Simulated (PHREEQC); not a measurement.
PHREEQC input (ion-association model, wateq4f.dat):

```
SOLUTION 1
  temp 25
  units mol/kgw
  pH 7 charge
  S(6) 0.0029
  Ni 0.0189
  Cl 0.0354
END
```

Output (species under 1e-12 mol/kgw left out):

```
Initial solution 1.

-----------------------------Solution composition------------------------------

	Elements           Molality       Moles

	Cl                3.540e-02   3.540e-02
	Ni                1.890e-02   1.890e-02
	S(6)              2.900e-03   2.900e-03

----------------------------Description of solution----------------------------

                                       pH  =   2.571      Charge balance
                                       pe  =   4.000
                        Activity of water  =   0.999
                 Ionic strength (mol/kgw)  =   5.690e-02
                       Mass of water (kg)  =   1.000e+00
                 Total alkalinity (eq/kg)  =  -3.400e-03
                       Temperature (°C)  =  25.00
                  Electrical balance (eq)  =   1.025e-10
 Percent error, 100*(Cat-|An|)/(Cat+|An|)  =   0.00
                               Iterations  =   7
                                  Total H  = 1.110158e+02
                                  Total O  = 5.551782e+01

----------------------------Distribution of species----------------------------

                                               Log       Log       Log    mole V
   Species          Molality    Activity  Molality  Activity     Gamma  cm³/mol

   H+              3.168e-03   2.688e-03    -2.499    -2.571    -0.071      0.00
   OH-             4.635e-12   3.721e-12   -11.334   -11.429    -0.095     (0)
   H2O             5.551e+01   9.990e-01     1.744    -0.000     0.000     18.07
Cl            3.540e-02
   Cl-             3.465e-02   2.786e-02    -1.460    -1.555    -0.095     (0)
   NiCl+           6.470e-04   5.265e-04    -3.189    -3.279    -0.090     (0)
   NiCl2           5.257e-05   5.326e-05    -4.279    -4.274     0.006     (0)
Ni            1.890e-02
   Ni+2            1.716e-02   7.522e-03    -1.766    -2.124    -0.358     (0)
   NiSO4           1.045e-03   1.059e-03    -2.981    -2.975     0.006     (0)
   NiCl+           6.470e-04   5.265e-04    -3.189    -3.279    -0.090     (0)
   NiCl2           5.257e-05   5.326e-05    -4.279    -4.274     0.006     (0)
   Ni(SO4)2-2      9.358e-08   4.103e-08    -7.029    -7.387    -0.358     (0)
   NiOH+           4.742e-10   3.859e-10    -9.324    -9.414    -0.090     (0)
S(6)          2.900e-03
   SO4-2           1.623e-03   7.218e-04    -2.790    -3.142    -0.352     (0)
   NiSO4           1.045e-03   1.059e-03    -2.981    -2.975     0.006     (0)
   HSO4-           2.320e-04   1.886e-04    -3.634    -3.724    -0.090     (0)
   Ni(SO4)2-2      9.358e-08   4.103e-08    -7.029    -7.387    -0.358     (0)

------------------------------Saturation indices-------------------------------

  Phase               SI** log IAP   log K(298 K,   1 atm)

  Bunsenite        -9.43      3.02   12.45  NiO
  H2(g)           -13.14    -16.29   -3.15  H2
  H2O(g)           -1.51     -0.00    1.51  H2O
  Morenosite       -2.91     -5.27   -2.36  NiSO4:7H2O
  Ni(OH)2          -7.78      3.02   10.80  Ni(OH)2
  Ni4(OH)6SO4     -28.22      3.78   32.00  Ni4(OH)6SO4
  O2(g)           -56.91    -59.80   -2.89  O2
  Retgersite       -3.23     -5.27   -2.04  NiSO4:6H2O

**For a gas, SI = log10(fugacity). Fugacity = pressure * phi / 1 atm.
  For ideal gases, phi = 1.
```

Precipitation was switched off in this run. Rows of some solids may be left out of the saturation table. The pe isn't typed and stays at its default of 4, so the indices of metals, sulfur and redox gases mean little.
